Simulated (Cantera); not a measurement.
A perfectly stirred reactor is fed with 4.48 % C₂H₆, 18.0 % O₂, 77.4 % N₂, 0.103 % H₂, at 91000 Pa; it is adiabatic with a 400 K inlet, and is followed from long to short residence time, starting on the burning branch (τ in s: 0.19, 0.052, 0.014, 0.0037, 0.00097, 0.00026, 6.9e-05, 1.8e-05, 4.8e-06).

Detailed kinetics in Cantera: GRI-Mech 3.0 (53 species, 325 reactions).

Task: Predict: blow-out, bracketed by the residence times tried; x(C₂H₆) at τ = 0.190 s; x(O₂) at τ = 0.190 s; x(OH) at τ = 0.190 s; x(CO₂) at τ = 0.190 s; x(CO) at τ = 0.190 s; x(C₂H₆) at τ = 0.970 ms; x(O₂) at τ = 0.970 ms; x(OH) at τ = 0.970 ms; x(CO₂) at τ = 0.970 ms; x(CO) at τ = 0.970 ms.

Result: 
```json
{
 "blow_out_bracketed_by_the_residence_times_tried": "burning at 0.260 ms, out at 69.0 µs",
 "x(C₂H₆) at τ = 0.190 s": "2.49e-7",
 "x(O₂) at τ = 0.190 s": "0.0229",
 "x(OH) at τ = 0.190 s": "0.00254",
 "x(CO₂) at τ = 0.190 s": "0.0848",
 "x(CO) at τ = 0.190 s": "0.00253",
 "x(C₂H₆) at τ = 0.970 ms": "2.09e-5",
 "x(O₂) at τ = 0.970 ms": "0.0316",
 "x(OH) at τ = 0.970 ms": "0.00603",
 "x(CO₂) at τ = 0.970 ms": "0.0686",
 "x(CO) at τ = 0.970 ms": "0.0173"
}
```
